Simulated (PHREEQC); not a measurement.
**City or well water: speciation**

Synthetic water in mg/kgw, 25 °C, pH 6.29, pe 8.9:

```json
[
 {"constituent": "Na", "mg/kgw": "42"},
 {"constituent": "K", "mg/kgw": "0.346"},
 {"constituent": "Ca", "mg/kgw": "18.8"},
 {"constituent": "Mg", "mg/kgw": "3.63"},
 {"constituent": "Cl", "mg/kgw": "34.8"},
 {"constituent": "S(6) as SO4", "mg/kgw": "53.8"},
 {"constituent": "Alkalinity as HCO3", "mg/kgw": "62.3"},
 {"constituent": "Br", "mg/kgw": "1.6"},
 {"constituent": "Sr", "mg/kgw": "6.11"},
 {"constituent": "Si as SiO2", "mg/kgw": "0.242"},
 {"constituent": "Ba", "mg/kgw": "2.75"},
 {"constituent": "B", "mg/kgw": "0.484"}
]
```

Valence states are taken as typed.

Computed with PHREEQC (ion-association model, wateq4f.dat).

Precipitation was switched off in this run.

Task: Estimate the charge-balance error.

Result: charge-balance error 1.8 %.

Task: In which forms is S present?

Result: SO4-2 92 %, CaSO4 4.6 %, MgSO4 1.7 %, SrSO4 0.7 %, NaSO4- 0.6 % of the S.

Saturation is exceeded, for instance for Barite; the values hold only as long as no solid forms.
